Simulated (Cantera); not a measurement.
## Equilibrium for titanium nitride, carbide and oxide coatings: Ti(NMe₂)₄ + N₂

Feed: 1 mol Ti(NMe₂)₄, 36 mol N₂, equilibrated at 89.0 mbar.

These are equilibrium values from Cantera (NASA tables, ideal gas, pure condensed phases), not measurements of a reactor. Candidate condensed phases: C, C₆H₆, C₇H₈, C₈H₁₈, Ti, TiC, TiN; 93 gas species. The feed counts by its element totals alone. TiN, TiC: taken at fixed stoichiometry. Condensed phases not in the tables: solid solutions among these carbides, nitrides and lower oxides. Kinetics and transport are ignored.

| T (K) | log p N₂ | log p H₂ | log p HCN | log p H | log p HNC | n C(graphite) | n TiN(s) | n TiC(s) |
|---|---|---|---|---|---|---|---|---|
| 1150 | -1.17 | -1.67 | -5.80 | -7.96 | -8.21 | 7.99 | 1.00 | 0 |
| 1250 | -1.17 | -1.67 | -5.32 | -7.15 | -7.51 | 7.99 | 1.00 | 0 |
| 1350 | -1.17 | -1.67 | -4.91 | -6.46 | -6.91 | 7.99 | 1.00 | 0 |
| 1450 | -1.17 | -1.67 | -4.55 | -5.86 | -6.40 | 7.98 | 1.00 | 0 |
| 1550 | -1.17 | -1.67 | -4.25 | -5.34 | -5.95 | 7.97 | 1.00 | 0 |
| 1650 | -1.17 | -1.67 | -3.98 | -4.88 | -5.56 | 6.94 | 0 | 1.00 |
| 1750 | -1.17 | -1.67 | -3.74 | -4.47 | -5.21 | 6.89 | 0 | 1.00 |
| 1850 | -1.17 | -1.67 | -3.53 | -4.11 | -4.91 | 6.82 | 0 | 1.00 |
| 1950 | -1.17 | -1.68 | -3.34 | -3.78 | -4.63 | 6.72 | 0 | 1.00 |
| 2050 | -1.17 | -1.68 | -3.18 | -3.49 | -4.38 | 6.58 | 0 | 1.000 |
| 2150 | -1.17 | -1.69 | -3.03 | -3.22 | -4.16 | 6.38 | 0 | 1.000 |
log p: log10 of the partial pressure in bar; n: condensed amount in mol.

From 1150 K to 1550 K the condensed part is C(graphite) + TiN(s). From 1650 K to 2150 K the condensed part is C(graphite) + TiC(s).
